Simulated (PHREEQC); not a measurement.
Part of a PHREEQC output (ion-association model, phreeqc.dat) (species under 1e-09 mol/kgw left out):

```
Initial solution 1.

-----------------------------Solution composition------------------------------

	Elements           Molality       Moles

	K                 1.180e-04   1.180e-04
	N(-3)             1.300e-03   1.300e-03
	Si                5.900e-05   5.900e-05

----------------------------Description of solution----------------------------

                                       pH  =  10.204      Charge balance
                                       pe  =   4.000
    Specific Conductance (µS/cm,  25°C)  = 60
                        Density (g/cm³)  =   1.01027
                               Volume (L)  =   0.98987
                        Activity of water  =   1.000
                 Ionic strength (mol/kgw)  =   2.582e-04
                       Mass of water (kg)  =   1.000e+00
                 Total alkalinity (eq/kg)  =   1.418e-03
                       Temperature (°C)  =  25.00
                           Pressure (atm)  = 300.00
                  Electrical balance (eq)  =  -6.603e-13
 Percent error, 100*(Cat-|An|)/(Cat+|An|)  =  -0.00
                               Iterations  =   6
                                  Total H  = 1.110169e+02
                                  Total O  = 5.550667e+01

----------------------------Distribution of species----------------------------

                                               Log       Log       Log    mole V
   Species          Molality    Activity  Molality  Activity     Gamma  cm³/mol

   OH-             2.131e-04   2.092e-04    -3.671    -3.679    -0.008     -3.10
   H2O             5.551e+01   1.000e+00     1.744    -0.000     0.000     17.83
K             1.180e-04
   K+              1.180e-04   1.159e-04    -3.928    -3.936    -0.008      9.91
N(-3)         1.300e-03
   NH3             1.160e-03   1.160e-03    -2.936    -2.936     0.000     24.89
   NH4+            1.402e-04   1.376e-04    -3.853    -3.861    -0.008     18.43
Si            5.900e-05
   H3SiO4-         4.494e-05   4.413e-05    -4.347    -4.355    -0.008     28.71
   H4SiO4          1.399e-05   1.399e-05    -4.854    -4.854     0.000     52.46
   H2SiO4-2        7.335e-08   6.823e-08    -7.135    -7.166    -0.031     (0)

------------------------------Saturation indices-------------------------------

  Phase               SI** log IAP   log K(298 K, 300 atm)

  Chalcedony       -1.34     -4.85   -3.52  SiO2
  H2(g)           -28.46    -31.71   -3.25  H2
  H2O(g)           -1.41     -0.00    1.41  H2O
  NH3(g)           -4.60     -2.94    1.66  NH3
  O2(g)           -26.18    -29.23   -3.05  O2
  Quartz           -0.90     -4.85   -3.95  SiO2
  SiO2(a)          -2.05     -4.85   -2.80  SiO2

**For a gas, SI = log10(fugacity). Fugacity = pressure * phi / 1 atm.
  For ideal gases, phi = 1.
```

### Question
What share of the Si does its main species hold, and what mean charge does dissolved Si carry?

### Answer
H3SiO4- holds 76 % of the Si; over all its species the charge per Si is -0.76.

No solid was allowed to form. Under pressure, the constants of complexes without a molar volume in the database are unreliable. Rows of some solids may be left out of the saturation table. The pe isn't typed and stays at its default of 4, so the indices of metals, sulfur and redox gases mean little. The printed conductance leaves out ions that have no diffusion coefficient in the database. Solids without a molar volume get a wrong pressure term in the table.
